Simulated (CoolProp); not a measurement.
The fluid at 293.15 K and 0.0961 MPa is throttled through a valve to 0.0649 MPa with no heat exchange. The same conditions are run with several fluids, on thermodynamics alone (safety and materials aside).

Model: reference Helmholtz-energy equation of state of each fluid (R1234ze(Z): Akasaka 2019; chlorine: Thol 2021; ethane: Bücker 2006; R410A: Lemmon 2003; R1234ze(E): Thol 2016), in CoolProp. Blends and air are pseudo-pure fits.

| fluid | temperature change (K) | final density (kg/m³) |
|---|---|---|
| R1234ze(Z) | -1.3 | [?] |
| chlorine | [?] | 1.91 |
| ethane | -0.4 | 0.806 |
| R410A | -0.7 | [?] |
| R1234ze(E) | -0.7 | [?] |

**Question.** Fill in the missing entries.

**Answer.** 
- R1234ze(Z), final density (kg/m³): 3.14
- chlorine, temperature change (K): -1.0
- R410A, final density (kg/m³): 1.95
- R1234ze(E), final density (kg/m³): 3.09
